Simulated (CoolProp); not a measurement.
A single-stage vapour-compression cycle with the fluid: evaporating at 207.15 K (dew point), condensing at 270.15 K (bubble point), superheat 8 K, subcooling 8 K, compressor efficiency 0.85, no pressure losses. The same conditions are run with several fluids, on thermodynamics alone (safety and materials aside).

The numbers come from the reference Helmholtz-energy equation of state of each fluid (R1123: Akasaka 2020; R1234yf: Lemmon 2022; fluoroethane (R161): Wu 2012; ethylene: Smukala 2000; hydrogen sulfide: Lemmon 2006; C2F6 (R116): Lemmon 2006) in CoolProp.

```tsv
fluid	cooling COP	pressure ratio	discharge temperature (K)	refrigerating effect (kJ/kg)	volumetric capacity (kJ/m³)
R1123	2.17	12.6	320.0	161	597
R1234yf	2.25	19.7	297.2	139	129
fluoroethane (R161)	2.26	17.8	350.7	353	213
ethylene	1.80	6.33	339.4	269	2840
hydrogen sulfide	2.12	12.6	429.7	450	656
C2F6 (R116)	1.77	9.16	281.9	57.4	876
```
